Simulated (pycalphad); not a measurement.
An equivalent pycalphad script:

```python
from pycalphad import Database, equilibrium, calculate, variables as v
import numpy as np
db = Database('COST507.tdb')
comps = ['TI', 'SI', 'FE', 'VA']
phases = ['BCC_B2', 'DIAMOND_A4', 'FCC_A1', 'FE2SI', 'FE5SI3', 'FESI', 'FESI2_H', 'FESI2_L', 'FETI', 'HCP_A3', 'LAVES_C14', 'LIQUID', 'SI2TI', 'SI3TI5', 'SI4TI5', 'SITI', 'SITI3']
eq = equilibrium(db, comps, phases, {v.X('SI'): 0.0106, v.X('FE'): 0.0006, v.T: np.arange(2250, 499, -50), v.P: 101325, v.N: 1}, output=['HM', 'SM'])
```

All values are pycalphad results on the COST 507 light-alloy database (1999) (1 atm), not direct measurements. The data set is of 1999 and partly superseded. Not assessed as a whole: an extrapolation from subsystems, which can miss ternary compounds. Phase fractions are per mole of atoms. Kinetics are ignored, which matters at the lower temperatures.

Results at three of the temperatures:

```
T = 1800.00 K, P = 101325 Pa, N = 1 mol of atoms
G = -109828 J/mol, H = 48689 J/mol, S = 88.06 J/(mol K)  (SER reference)
chemical potentials (J/mol): Ti -107843, Si -287380, Fe -244706
phase             fraction      x(Ti)      x(Si)      x(Fe)
BCC_A2              1.0000     0.9888     0.0106     0.0006
```

```
T = 1550.00 K, P = 101325 Pa, N = 1 mol of atoms
G = -88439 J/mol, H = 40204 J/mol, S = 83.00 J/(mol K)  (SER reference)
chemical potentials (J/mol): Ti -86460, Si -266281, Fe -209592
phase             fraction      x(Ti)      x(Si)      x(Fe)
BCC_A2              1.0000     0.9888     0.0106     0.0006
```

```
T = 950.00 K, P = 101325 Pa, N = 1 mol of atoms
G = -43564 J/mol, H = 16897 J/mol, S = 63.64 J/(mol K)  (SER reference)
chemical potentials (J/mol): Ti -41591, Si -224896, Fe -90538
phase             fraction      x(Ti)      x(Si)      x(Fe)
HCP_A3              0.9745     0.9951     0.0043   0.000616
SITI3               0.0255     0.7500     0.2500       none
```

Changes of the phase set, refined by bisection:

| T (°C) | phases above | phases below |
|---|---|---|
| 1647.5 | liquid | bcc + liquid |
| 1528.6 | bcc + liquid | bcc |
| 866.1 | bcc | bcc + hcp |
| 864.6 | bcc + hcp | bcc + hcp + SITI3 |
| 746.6 | bcc + hcp + SITI3 | hcp + SITI3 |
| 578.8 | hcp + SITI3 | bcc + hcp + SITI3 |
| 574.6 | bcc + hcp + SITI3 | FETI + hcp + SITI3 |

Database names, with the compositions (at.%) that they take in these runs: SITI3: Ti 75 Si 25; FETI: Ti 50 Fe 50. BCC_A2 is bcc; HCP_A3 is hcp. An entry "none" or "no" means that the model of the phase leaves that element out.
